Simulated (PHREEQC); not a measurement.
Part of a PHREEQC output (ion-association model, wateq4f.dat) (species under 1e-09 mol/kgw left out):

```
Initial solution 1.

-----------------------------Solution composition------------------------------

	Elements           Molality       Moles

	Ag                2.700e-01   2.700e-01
	K                 4.200e-04   4.200e-04
	N(5)              2.704e-01   2.704e-01

----------------------------Description of solution----------------------------

                                       pH  =   6.391      Charge balance
                                       pe  =   4.000
                        Activity of water  =   0.991
                 Ionic strength (mol/kgw)  =   2.551e-01
                       Mass of water (kg)  =   1.000e+00
                 Total alkalinity (eq/kg)  =   9.841e-16
                       Temperature (°C)  =  38.00
                  Electrical balance (eq)  =   4.161e-13
 Percent error, 100*(Cat-|An|)/(Cat+|An|)  =   0.00
                               Iterations  =   4
                                  Total H  = 1.110124e+02
                                  Total O  = 5.631748e+01

----------------------------Distribution of species----------------------------

                                               Log       Log       Log    mole V
   Species          Molality    Activity  Molality  Activity     Gamma  cm³/mol

   H+              5.184e-07   4.067e-07    -6.285    -6.391    -0.105      0.00
   OH-             8.980e-08   6.121e-08    -7.047    -7.213    -0.166     (0)
   H2O             5.551e+01   9.911e-01     1.744    -0.004     0.000     18.14
Ag            2.700e-01
   Ag+             2.546e-01   1.865e-01    -0.594    -0.729    -0.135     (0)
   AgNO3           1.535e-02   1.628e-02    -1.814    -1.788     0.026     (0)
   AgOH            4.286e-07   4.545e-07    -6.368    -6.342     0.026     (0)
K             4.200e-04
   K+              4.200e-04   2.888e-04    -3.377    -3.539    -0.163     (0)
N(5)          2.704e-01
   NO3-            2.551e-01   1.702e-01    -0.593    -0.769    -0.176     (0)
   AgNO3           1.535e-02   1.628e-02    -1.814    -1.788     0.026     (0)

------------------------------Saturation indices-------------------------------

  Phase               SI** log IAP   log K(311 K,   1 atm)

  Ag2O             -0.94     11.32   12.26  Ag2O
  AgMetal           8.01     -4.73  -12.74  Ag
  H2(g)           -20.78    -23.99   -3.20  H2
  H2O(g)           -1.19     -0.00    1.19  H2O
  O2(g)           -37.42    -40.40   -2.97  O2

**For a gas, SI = log10(fugacity). Fugacity = pressure * phi / 1 atm.
  For ideal gases, phi = 1.
```

Problem. What share of the Ag does its main species hold, and what mean charge does dissolved Ag carry?

Solution. Ag+ holds 94 % of the Ag; over all its species the charge per Ag is 0.94.

This is a speciation only: nothing precipitates in the calculation. Constants without temperature data keep their 25 °C values here. Rows of some solids may be left out of the saturation table. The pe isn't typed and stays at its default of 4, so the indices of metals, sulfur and redox gases mean little. Solids whose constants lack an enthalpy keep their 25 °C log K in the table.
